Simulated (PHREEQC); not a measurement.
PHREEQC input (ion-association model, wateq4f.dat):

```
SOLUTION 1
  temp 20
  units mol/kgw
  pH 7 charge
  S(6) 0.0261
  Zn 0.0071
  Na 8e-05
  Fe(2) 0.019
END
```

Output (species under 1e-10 mol/kgw left out):

```
Initial solution 1.

-----------------------------Solution composition------------------------------

	Elements           Molality       Moles

	Fe(2)             1.900e-02   1.900e-02
	Na                8.000e-05   8.000e-05
	S(6)              2.610e-02   2.610e-02
	Zn                7.100e-03   7.100e-03

----------------------------Description of solution----------------------------

                                       pH  =   7.297      Charge balance
                                       pe  =   4.000
                        Activity of water  =   0.999
                 Ionic strength (mol/kgw)  =   6.656e-02
                       Mass of water (kg)  =   1.000e+00
                 Total alkalinity (eq/kg)  =   8.000e-05
                       Temperature (°C)  =  20.00
                  Electrical balance (eq)  =   4.398e-11
 Percent error, 100*(Cat-|An|)/(Cat+|An|)  =   0.00
                               Iterations  =   8
                                  Total H  = 1.110125e+02
                                  Total O  = 5.561070e+01

----------------------------Distribution of species----------------------------

                                               Log       Log       Log    mole V
   Species          Molality    Activity  Molality  Activity     Gamma  cm³/mol

   OH-             1.696e-07   1.345e-07    -6.771    -6.871    -0.101     (0)
   H+              5.982e-08   5.044e-08    -7.223    -7.297    -0.074      0.00
   H2O             5.551e+01   9.993e-01     1.744    -0.000     0.000     18.05
Fe(2)         1.900e-02
   Fe+2            1.265e-02   5.700e-03    -1.898    -2.244    -0.346     (0)
   FeSO4           6.319e-03   6.417e-03    -2.199    -2.193     0.007     (0)
   FeOH+           3.016e-05   2.442e-05    -4.521    -4.612    -0.092     (0)
   Fe(OH)2         2.606e-09   2.646e-09    -8.584    -8.577     0.007     (0)
   FeHSO4+         2.603e-09   2.098e-09    -8.585    -8.678    -0.094     (0)
Na            8.000e-05
   Na+             7.741e-05   6.256e-05    -4.111    -4.204    -0.093     (0)
   NaSO4-          2.592e-06   2.109e-06    -5.586    -5.676    -0.090     (0)
S(6)          2.610e-02
   SO4-2           1.627e-02   6.948e-03    -1.789    -2.158    -0.370     (0)
   FeSO4           6.319e-03   6.417e-03    -2.199    -2.193     0.007     (0)
   ZnSO4           2.736e-03   2.778e-03    -2.563    -2.556     0.007     (0)
   Zn(SO4)2-2      3.864e-04   1.632e-04    -3.413    -3.787    -0.374     (0)
   NaSO4-          2.592e-06   2.109e-06    -5.586    -5.676    -0.090     (0)
   HSO4-           3.806e-08   3.062e-08    -7.419    -7.514    -0.095     (0)
   FeHSO4+         2.603e-09   2.098e-09    -8.585    -8.678    -0.094     (0)
Zn            7.100e-03
   Zn+2            3.937e-03   1.774e-03    -2.405    -2.751    -0.346     (0)
   ZnSO4           2.736e-03   2.778e-03    -2.563    -2.556     0.007     (0)
   Zn(SO4)2-2      3.864e-04   1.632e-04    -3.413    -3.787    -0.374     (0)
   ZnOH+           3.250e-05   2.620e-05    -4.488    -4.582    -0.094     (0)
   Zn(OH)2         8.631e-06   8.764e-06    -5.064    -5.057     0.007     (0)
   Zn(OH)3-        6.812e-10   5.491e-10    -9.167    -9.260    -0.094     (0)

------------------------------Saturation indices-------------------------------

  Phase               SI** log IAP   log K(293 K,   1 atm)

  Bianchite        -3.15     -4.91   -1.76  ZnSO4:6H2O
  Goslarite        -2.91     -4.91   -2.00  ZnSO4:7H2O
  H2(g)           -22.59    -25.72   -3.13  H2
  H2O(g)           -1.64     -0.00    1.64  H2O
  Melanterite      -2.13     -4.40   -2.27  FeSO4:7H2O
  Mirabilite       -9.22    -10.57   -1.35  Na2SO4:10H2O
  O2(g)           -39.72    -42.58   -2.85  O2
  Thenardite      -10.39    -10.57   -0.17  Na2SO4
  Zincite(c)        0.43     11.84   11.41  ZnO
  Zincosite        -8.16     -4.91    3.25  ZnSO4
  Zn(OH)2-a        -0.61     11.84   12.45  Zn(OH)2
  Zn(OH)2-b         0.09     11.84   11.75  Zn(OH)2
  Zn(OH)2-c        -0.36     11.84   12.20  Zn(OH)2
  Zn(OH)2-e         0.34     11.84   11.50  Zn(OH)2
  Zn(OH)2-g         0.13     11.84   11.71  Zn(OH)2
  Zn2(OH)2SO4      -0.57      6.93    7.50  Zn2(OH)2SO4
  Zn3O(SO4)2      -17.77      2.02   19.80  ZnO:2ZnSO4
  Zn4(OH)6SO4       2.22     30.62   28.40  Zn4(OH)6SO4
  ZnMetal         -36.97    -10.75   26.22  Zn
  ZnO(a)            0.53     11.84   11.31  ZnO
  ZnSO4:H2O        -4.47     -4.91   -0.44  ZnSO4:H2O

**For a gas, SI = log10(fugacity). Fugacity = pressure * phi / 1 atm.
  For ideal gases, phi = 1.
```

Precipitation was switched off in this run. The solution is supersaturated, for example in Zn4(OH)6SO4, Zn(OH)2-e, so a real one may precipitate; this is no full list. Complexes and solids missing from the database can't appear. Rows of some solids may be left out of the saturation table. The pe isn't typed and stays at its default of 4, so the indices of metals, sulfur and redox gases mean little.
